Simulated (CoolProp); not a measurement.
A single-stage vapour-compression cycle with R1234ze(Z): evaporating at 322.15 K (dew point), condensing at 375.15 K (bubble point), superheat 8 K, subcooling 8 K, compressor efficiency 0.7, no pressure losses. Each further row changes one setting.

Model: reference Helmholtz-energy equation of state, Akasaka 2019, in CoolProp.

```csv
case,cooling COP,pressure ratio,discharge temperature (K),refrigerating effect (kJ/kg),volumetric capacity (kJ/m³)
as stated,3.37,3.71,389.2,133,2360
evaporating temperature 327.15 K,3.88,3.21,388.4,137,2790
condensing temperature 370.15 K,3.87,3.33,383.9,141,2500
subcooling 13 K,3.57,3.71,389.2,141,2500
superheat 18 K,3.44,3.71,398.8,143,2430
compressor efficiency 0.6,2.89,3.71,394.5,133,2360
```
